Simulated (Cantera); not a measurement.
Source: NASA polynomial tables (part measured, part estimated), evaluated in Cantera. Values are per mole of reaction as written; species without (g) are pure solids or liquids, kept so even where they would boil at 1 bar. VO: taken at fixed stoichiometry.

3 O2(g) + 4 VO = 2 V2O5, with ΔH° = -1374.1 kJ and ΔS° = -510.6 J/K at 300 K.

Q: How far is the shortcut ΔG° ≈ ΔH°(300 K) − T·ΔS°(300 K) from the full temperature-dependent value at 973, 1023, 1073, 1123, 1173, 1223, 1273, 1323, 1373 K?

A: 
```csv
T (K),shortcut (kJ),full (kJ),difference (kJ),difference in log10 K,condensed phases
973,-877.3,-888.5,11.2,-0.60,"VO(s), V2O5(l)"
1023,-851.7,-870.9,19.2,-0.98,"VO(s), V2O5(l)"
1073,-826.2,-853.5,27.3,-1.33,"VO(s), V2O5(l)"
1123,-800.7,-836.1,35.4,-1.65,"VO(s), V2O5(l)"
1173,-775.2,-818.8,43.6,-1.94,"VO(s), V2O5(l)"
1223,-749.6,-801.5,51.9,-2.22,"VO(s), V2O5(l)"
1273,-724.1,-784.3,60.2,-2.47,"VO(s), V2O5(l)"
1323,-698.6,-767.0,68.5,-2.70,"VO(s), V2O5(l)"
1373,-673.0,-749.8,76.8,-2.92,"VO(s), V2O5(l)"
```
The shortcut ignores heat capacities and the phase changes listed.
